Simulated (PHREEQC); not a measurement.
PHREEQC input (Pitzer model, pitzer.dat):

```
SOLUTION 1
  temp 25
  units mol/kgw
  pH 7 charge
  Cl 0.9
  K 0.9
END
SELECTED_OUTPUT 1
  -reset false
  -pH true
  -pe true
  -ionic_strength true
  -water true
  -totals Ba Br Cl K S Sr
  -molalities H+ K+ Sr+2 Ba+2 Cl- SO4-2 Br- OH- HSO4-
  -equilibrium_phases Barite Arcanite Celestite Misenite Sylvite
PRINT
  -reset false
USE solution 1
REACTION 1
  SrBr2 1
  0 0.125 0.25 0.375 0.5 0.625 0.75 0.875 1 1.12 1.25 1.38 1.5 moles
EQUILIBRIUM_PHASES 1
  Barite 0 30
  Arcanite 0 0
  Celestite 0 0
  Misenite 0 0
  Sylvite 0 0
END
```

Selected output (columns that matter, 12 of 13 rows; SrBr2 added (mol) added in front):

```
SrBr2 added (mol)	pH	mu	Ba	Br	S	Sr	m_H+	m_Sr+2	m_Ba+2	m_SO4-2	m_Br-	m_OH-	Barite	Celestite
0	6.9684	0.90042	0.00010602	0	0.00010602	0	1.3337e-07	0	0.00010602	0.00010602	0	1.3353e-07	30	0
0.125	6.8973	1.2755	0.00012656	0.25	0.00012656	0.125	1.4536e-07	0.125	0.00012656	0.00012656	0.25	1.4553e-07	30	0
0.25	6.8358	1.6504	0.00018686	0.5	0.00010841	0.24992	1.5432e-07	0.24992	0.00018686	0.00010841	0.5	1.5446e-07	30	7.8445e-05
0.375	6.7798	2.0253	0.00027933	0.75	8.5555e-05	0.37481	1.61e-07	0.37481	0.00027933	8.5555e-05	0.75	1.6111e-07	30	0.00019378
0.5	6.7272	2.4003	0.00037521	1	7.1744e-05	0.4997	1.6587e-07	0.4997	0.00037521	7.1744e-05	1	1.6597e-07	30	0.00030347
0.625	6.6769	2.7753	0.00047623	1.25	6.1589e-05	0.62459	1.6927e-07	0.62459	0.00047623	6.1589e-05	1.25	1.6936e-07	30	0.00041464
0.875	6.5804	3.5252	0.00069919	1.75	4.643e-05	0.87435	1.7257e-07	0.87435	0.00069919	4.643e-05	1.75	1.7264e-07	29.999	0.00065276
1	6.5334	3.9002	0.0008237	2	4.0406e-05	0.99922	1.728e-07	0.99922	0.0008237	4.0406e-05	2	1.7286e-07	29.999	0.0007833
1.12	6.4888	4.2601	0.00095302	2.24	3.5329e-05	1.1191	1.7228e-07	1.1191	0.00095302	3.5329e-05	2.24	1.7235e-07	29.999	0.00091769
1.25	6.4409	4.6501	0.0011054	2.5	3.0493e-05	1.2489	1.7103e-07	1.2489	0.0011054	3.0493e-05	2.5	1.7109e-07	29.999	0.0010749
1.38	6.3932	5.0401	0.0012721	2.76	2.626e-05	1.3788	1.6915e-07	1.3788	0.0012721	2.626e-05	2.76	1.6921e-07	29.999	0.0012459
1.5	6.3494	5.4001	0.0014405	3	2.2828e-05	1.4986	1.6693e-07	1.4986	0.0014405	2.2828e-05	3	1.6698e-07	29.999	0.0014176
```

Complexes and solids missing from the database can't appear.
